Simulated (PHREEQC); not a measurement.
Synthetic water in mmol/kgw, 25 °C, pH 7.98, pe 9.4:

```json
[
 {"constituent": "Na", "mmol/kgw": "356"},
 {"constituent": "K", "mmol/kgw": "8.18"},
 {"constituent": "Ca", "mmol/kgw": "6.67"},
 {"constituent": "Mg", "mmol/kgw": "65.2"},
 {"constituent": "Cl", "mmol/kgw": "428"},
 {"constituent": "S(6)", "mmol/kgw": "35.1"},
 {"constituent": "Alkalinity (meq/kgw)", "mmol/kgw": "0.0502"},
 {"constituent": "Ni", "mmol/kgw": "0.282"},
 {"constituent": "Ba", "mmol/kgw": "0.02"},
 {"constituent": "Cd", "mmol/kgw": "0.483"}
]
```

Cl is adjusted to close the charge balance.
Valence states are taken as typed.

The numbers come from PHREEQC with the ion-association model, wateq4f.dat.

```csv
quantity,before,after
ionic strength (mol/kgw),0.556,0.923
Mg+2 (mol/kgw),0.0543,0.177
SO4-2 (mol/kgw),0.0170,0.0120
MgSO4 (mol/kgw),0.0109,0.0189
NaSO4- (mol/kgw),0.00607,0.00365
Ca+2 (mol/kgw),0.00580,0.00620
SI of Otavite (CdCO3),-0.61,-1.22
SI of Gypsum (CaSO4:2H2O),-0.74,-0.97
```

Q: Name the change that produced these shifts.
A) Ca from 6.67 to 20 mmol/kgw
B) pH from 7.98 to 8.28 at the same alkalinity
C) Mg from 65.2 to 196 mmol/kgw

A: C, Mg from 65.2 to 196 mmol/kgw

Precipitation was switched off in this run. The ionic strength passes 0.7 mol/kgw, the rough limit of the ion-association models, in after. Some of these states are supersaturated (in Barite, Ni(OH)2, for instance).
